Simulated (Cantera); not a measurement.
Stirred combustor or abatement burner

A perfectly stirred reactor is fed with C2H6 : O2 : N2 = 1 : 4.02 : 17.3 (molar parts), at 91000 Pa; it is adiabatic with a 575 K inlet, and is followed from long to short residence time, starting on the burning branch (τ in s: 0.19, 0.052, 0.014, 0.0037, 0.00097, 0.00026, 6.9e-05, 1.8e-05, 4.8e-06).

Model: GRI-Mech 3.0 (53 species, 325 reactions), integrated in Cantera.

```csv
τ (s),T (K),x C2H6,x O2,x OH,x CO2,x CO
0.19,2180,1.41e-7,0.0235,0.00350,0.0833,0.00397
0.052,2163,4.80e-7,0.0246,0.00413,0.0817,0.00548
0.014,2122,1.55e-6,0.0264,0.00525,0.0782,0.00869
0.0037,2056,4.83e-6,0.0291,0.00651,0.0730,0.0134
0.00097,1970,1.52e-5,0.0326,0.00738,0.0668,0.0190
0.00026,1872,5.37e-5,0.0375,0.00732,0.0585,0.0263
6.9e-5,575,0.0448,0.180,<1e-12,<1e-12,<1e-12
1.8e-5,575,0.0448,0.180,<1e-12,<1e-12,<1e-12
4.8e-6,575,0.0448,0.180,<1e-12,<1e-12,<1e-12
```
x: mole fraction; the columns are a selection and need not sum to one.
